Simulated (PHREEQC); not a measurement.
Part of a PHREEQC output (ion-association model, wateq4f.dat) (species under 1e-09 mol/kgw left out):

```
Initial solution 1.

-----------------------------Solution composition------------------------------

	Elements           Molality       Moles

	Cl                9.000e-04   9.000e-04
	N(5)              4.400e-02   4.400e-02
	Na                9.000e-04   9.000e-04
	Pb                2.200e-02   2.200e-02

----------------------------Description of solution----------------------------

                                       pH  =   4.766      Charge balance
                                       pe  =   4.000
                        Activity of water  =   0.999
                 Ionic strength (mol/kgw)  =   5.773e-02
                       Mass of water (kg)  =   1.000e+00
                 Total alkalinity (eq/kg)  =  -3.597e-14
                       Temperature (°C)  =  15.00
                  Electrical balance (eq)  =  -2.412e-13
 Percent error, 100*(Cat-|An|)/(Cat+|An|)  =  -0.00
                               Iterations  =   8
                                  Total H  = 1.110125e+02
                                  Total O  = 5.563824e+01

----------------------------Distribution of species----------------------------

                                               Log       Log       Log    mole V
   Species          Molality    Activity  Molality  Activity     Gamma  cm³/mol

   H+              2.016e-05   1.713e-05    -4.696    -4.766    -0.071      0.00
   H2O             5.551e+01   9.989e-01     1.744    -0.000     0.000     18.03
Cl            9.000e-04
   Cl-             7.290e-04   5.875e-04    -3.137    -3.231    -0.094     (0)
   PbCl+           1.707e-04   1.393e-04    -3.768    -3.856    -0.089     (0)
   PbCl2           1.552e-07   1.573e-07    -6.809    -6.803     0.006     (0)
N(5)          4.400e-02
   NO3-            3.959e-02   3.162e-02    -1.402    -1.500    -0.098     (0)
   PbNO3+          4.413e-03   3.599e-03    -2.355    -2.444    -0.089     (0)
Na            9.000e-04
   Na+             9.000e-04   7.359e-04    -3.046    -3.133    -0.087     (0)
Pb            2.200e-02
   Pb+2            1.739e-02   7.695e-03    -1.760    -2.114    -0.354     (0)
   PbNO3+          4.413e-03   3.599e-03    -2.355    -2.444    -0.089     (0)
   PbCl+           1.707e-04   1.393e-04    -3.768    -3.856    -0.089     (0)
   PbOH+           1.073e-05   8.748e-06    -4.970    -5.058    -0.089     (0)
   Pb2OH+3         9.433e-06   1.507e-06    -5.025    -5.822    -0.797     (0)
   PbCl2           1.552e-07   1.573e-07    -6.809    -6.803     0.006     (0)

------------------------------Saturation indices-------------------------------

  Phase               SI** log IAP   log K(288 K,   1 atm)

  Cotunnite        -3.66     -8.58   -4.91  PbCl2
  H2(g)           -17.53    -20.64   -3.11  H2
  H2O(g)           -1.78     -0.00    1.78  H2O
  Halite           -7.92     -6.36    1.56  NaCl
  Litharge         -5.72      7.42   13.14  PbO
  Massicot         -5.92      7.42   13.34  PbO
  Minium          -36.52     39.79   76.30  Pb3O4
  O2(g)           -51.63    -54.45   -2.81  O2
  Pb(OH)2          -1.09      7.42    8.51  Pb(OH)2
  Pb2O(OH)2       -11.36     14.84   26.20  PbO:Pb(OH)2
  Pb2O3           -28.67     32.37   61.04  Pb2O3
  PbMetal         -14.37    -10.11    4.26  Pb
  PbO:0.3H2O       -5.56      7.42   12.98  PbO:0.33H2O
  Plattnerite     -26.15     24.95   51.10  PbO2

**For a gas, SI = log10(fugacity). Fugacity = pressure * phi / 1 atm.
  For ideal gases, phi = 1.
```

### Question
What share of the Pb does its main species hold, and what mean charge does dissolved Pb carry?

### Answer
Pb+2 holds 79 % of the Pb; over all its species the charge per Pb is 1.79.

No solid was allowed to form. Rows of some solids may be left out of the saturation table. The pe isn't typed and stays at its default of 4, so the indices of metals, sulfur and redox gases mean little. Solids whose constants lack an enthalpy keep their 25 °C log K in the table.
